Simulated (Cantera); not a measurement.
A Cantera script and its output.

```python
import numpy as np
import cantera as ct

gas = ct.Solution("gri30.yaml")
gas.TPX = 1075, 360000, {'C2H4': 0.016, 'O2': 0.028, 'N2': 1}
reactor = ct.IdealGasConstPressureReactor(gas, energy="off", clone=False)
net = ct.ReactorNet([reactor])
net.rtol, net.atol = 1e-08, 1e-18
show = ['C2H4', 'O2', 'CH3', 'H2O2', 'HCO', 'NO2', 'H2O']
times = np.geomspace(2e-05, 80, 15)

steps = ct.SolutionArray(gas, extra=["t"])
rows = []
print(f"{'t/s':>10s}{'T/K':>9s}{'P/Pa':>11s}" + "".join(f"{s:>11s}" for s in show))
for t in times:
    while net.time < t:
        t_next = net.step()
        steps.append(gas.state, t=t_next)
    rows.append([np.interp(t, steps.t, y) for y in (steps.T, steps.P, *steps(*show).X.T)])
    print(f"{t:10.3e}{rows[-1][0]:9.1f}{rows[-1][1]:11.4g}" + "".join(f"{x:11.3e}" for x in rows[-1][2:]))
rate = np.gradient(steps.T, steps.t)
print("integrator steps:", len(steps.t))
if steps.T.max() > steps.T[0] + 200:
    print(f"time of steepest temperature rise: {steps.t[rate.argmax()]:.4e} s")
gas.TPX = 1075, 360000, {'C2H4': 0.016, 'O2': 0.028, 'N2': 1}
gas.equilibrate("TP")
print(f"equilibrium (TP): T = {gas.T:.1f} K  " + "  ".join(f"{s} {gas[s].X[0]:.3e}" for s in show))
```

Result:

```
       t/s      T/K       P/Pa       C2H4         O2        CH3       H2O2        HCO        NO2        H2O
 2.000e-05   1075.0    3.6e+05  1.533e-02  2.682e-02  7.992e-15  4.740e-25  6.884e-17  4.938e-35  3.441e-15
 5.924e-05   1075.0    3.6e+05  1.533e-02  2.682e-02  2.618e-14  2.177e-23  7.423e-17  5.822e-34  1.321e-14
 1.755e-04   1075.0    3.6e+05  1.533e-02  2.682e-02  7.710e-14  7.414e-22  8.631e-17  6.256e-33  4.586e-14
 5.197e-04   1075.0    3.6e+05  1.533e-02  2.682e-02  2.049e-13  2.342e-20  1.175e-16  7.528e-32  1.712e-13
 1.539e-03   1075.0    3.6e+05  1.533e-02  2.682e-02  4.620e-13  7.669e-19  1.870e-16  1.368e-30  7.484e-13
 4.559e-03   1075.0    3.6e+05  1.533e-02  2.682e-02  1.012e-12  2.583e-17  3.706e-16  5.166e-29  4.014e-12
 1.350e-02   1075.0    3.6e+05  1.533e-02  2.682e-02  5.304e-12  1.989e-15  1.893e-15  6.945e-27  4.045e-11
 4.000e-02   1075.0    3.6e+05  1.533e-02  2.682e-02  5.919e-10  2.599e-11  2.163e-13  1.169e-22  5.421e-09
 1.185e-01   1075.0    3.6e+05  1.146e-03  1.073e-03  1.736e-06  1.193e-07  3.360e-09  1.028e-11  2.050e-02
 3.509e-01   1075.0    3.6e+05  6.791e-04  1.999e-04  5.114e-07  3.343e-09  3.444e-10  1.636e-12  2.088e-02
 1.039e+00   1075.0    3.6e+05  5.513e-04  4.171e-05  1.407e-07  2.056e-10  6.000e-11  3.092e-13  2.087e-02
 3.079e+00   1075.0    3.6e+05  5.045e-04  1.007e-05  4.268e-08  1.643e-11  1.596e-11  7.037e-14  2.080e-02
 9.119e+00   1075.0    3.6e+05  4.791e-04  2.121e-06  1.846e-08  1.560e-12  6.683e-12  1.366e-14  2.073e-02
 2.701e+01   1075.0    3.6e+05  4.600e-04  1.429e-07  1.326e-08  7.853e-14  4.804e-12  7.111e-16  2.059e-02
 8.000e+01   1075.0    3.6e+05  4.502e-04  1.103e-10  1.295e-08  6.977e-17  4.783e-12  2.012e-19  2.025e-02
integrator steps: 2564
equilibrium (TP): T = 1075.0 K  C2H4 2.167e-13  O2 4.627e-20  CH3 8.520e-13  H2O2 3.098e-20  HCO 1.198e-12  NO2 1.021e-24  H2O 1.102e-02
```

Cantera simulation using GRI-Mech 3.0 (53 species, 325 reactions); the numbers are that mechanism's predictions, not measurements. GRI-Mech 3.0 was tuned for natural gas; its chemistry of ethylene as a main component is partial and can be far from experiment. The temperature is held fixed by assumption; the heat of reaction is taken as removed at once.
